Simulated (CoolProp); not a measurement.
The fluid at 293.15 K and 0.186 MPa (gas) is heated at constant pressure to 410.9 K. The same conditions are run with several fluids, on thermodynamics alone (safety and materials aside).

The numbers come from the reference Helmholtz-energy equation of state of each fluid (CH2F2 (R32): Tillner-Roth 1997; R1234ze(E): Thol 2016; cyclopropane: Polt 1992; oxygen: Schmidt 1985; CF4 (R14): Platzer 1990) in CoolProp. The equations of Platzer and Polt are older, rougher fits.

| fluid | heat (kJ/kg) | final density (kg/m³) |
|---|---|---|
| CH2F2 (R32) | 110 | ? |
| R1234ze(E) | 114 | ? |
| cyclopropane | 191 | ? |
| oxygen | 110 | 1.74 |
| CF4 (R14) | 90.5 | 4.80 |

**Question.** Some entries are withheld; supply them.

**Answer.** 
- CH2F2 (R32), final density (kg/m³): 2.85
- R1234ze(E), final density (kg/m³): 6.30
- cyclopropane, final density (kg/m³): 2.32

Above 300 K oxygen's equation is extrapolated.
